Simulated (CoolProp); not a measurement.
The fluid at 298.15 K and 0.409 MPa is throttled through a valve to 0.189 MPa with no heat exchange. The same conditions are run with several fluids, on thermodynamics alone (safety and materials aside).

The numbers come from the reference Helmholtz-energy equation of state of each fluid (dodecamethylcyclohexasiloxane (D6): Colonna 2008; 1,2-dichloroethane: Thol 2015; cyclopentane: Gedanitz 2015; ethanol: Schroeder 2014; acetone: Lemmon 2006) in CoolProp.

| fluid | final density (kg/m³) |
|---|---|
| dodecamethylcyclohexasiloxane (D6) | ___ |
| 1,2-dichloroethane | ___ |
| cyclopentane | ___ |
| ethanol | 785 |
| acetone | 785 |

Some entries are withheld; supply them.


- dodecamethylcyclohexasiloxane (D6), final density (kg/m³): 969
- 1,2-dichloroethane, final density (kg/m³): 1250
- cyclopentane, final density (kg/m³): 740
